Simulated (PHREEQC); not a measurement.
PHREEQC input (ion-association model, phreeqc.dat):

```
SOLUTION 1
  temp 20
  units mol/kgw
  pH 7 charge
  P 0.0075
  Na 0.12
END
```

Output (species under 1e-12 mol/kgw left out):

```
Initial solution 1.

-----------------------------Solution composition------------------------------

	Elements           Molality       Moles

	Na                1.200e-01   1.200e-01
	P                 7.500e-03   7.500e-03

----------------------------Description of solution----------------------------

                                       pH  =  13.024      Charge balance
                                       pe  =   4.000
    Specific Conductance (µS/cm,  20°C)  = 19058
                        Density (g/cm³)  =   1.00400
                               Volume (L)  =   1.00113
                        Activity of water  =   0.996
                 Ionic strength (mol/kgw)  =   1.417e-01
                       Mass of water (kg)  =   1.000e+00
                 Total alkalinity (eq/kg)  =   1.125e-01
                       Temperature (°C)  =  20.00
                  Electrical balance (eq)  =   1.925e-12
 Percent error, 100*(Cat-|An|)/(Cat+|An|)  =   0.00
                               Iterations  =  12
                                  Total H  = 1.111107e+02
                                  Total O  = 5.563409e+01

----------------------------Distribution of species----------------------------

                                               Log       Log       Log    mole V
   Species          Molality    Activity  Molality  Activity     Gamma  cm³/mol

   OH-             9.788e-02   7.206e-02    -1.009    -1.142    -0.133     -3.87
   H2O             5.551e+01   9.962e-01     1.744    -0.002     0.000     18.05
Na            1.200e-01
   Na+             1.200e-01   9.206e-02    -0.921    -1.036    -0.115     -1.29
   NaHPO4-         2.754e-05   2.117e-05    -4.560    -4.674    -0.114     43.10
P             7.500e-03
   PO4-3           7.124e-03   5.075e-04    -2.147    -3.295    -1.147    -20.14
   HPO4-2          3.488e-04   1.179e-04    -3.457    -3.928    -0.471      8.10
   NaHPO4-         2.754e-05   2.117e-05    -4.560    -4.674    -0.114     43.10
   H2PO4-          2.406e-10   1.849e-10    -9.619    -9.733    -0.114     33.78

------------------------------Saturation indices-------------------------------

  Phase               SI** log IAP   log K(293 K,   1 atm)

  H2(g)           -34.09    -37.18   -3.09  H2
  H2O(g)           -1.64     -0.00    1.63  H2O
  O2(g)           -16.82    -19.67   -2.85  O2

**For a gas, SI = log10(fugacity). Fugacity = pressure * phi / 1 atm.
  For ideal gases, phi = 1.
```

Precipitation was switched off in this run. Rows of some solids may be left out of the saturation table. The pe isn't typed and stays at its default of 4, so the indices of metals, sulfur and redox gases mean little.
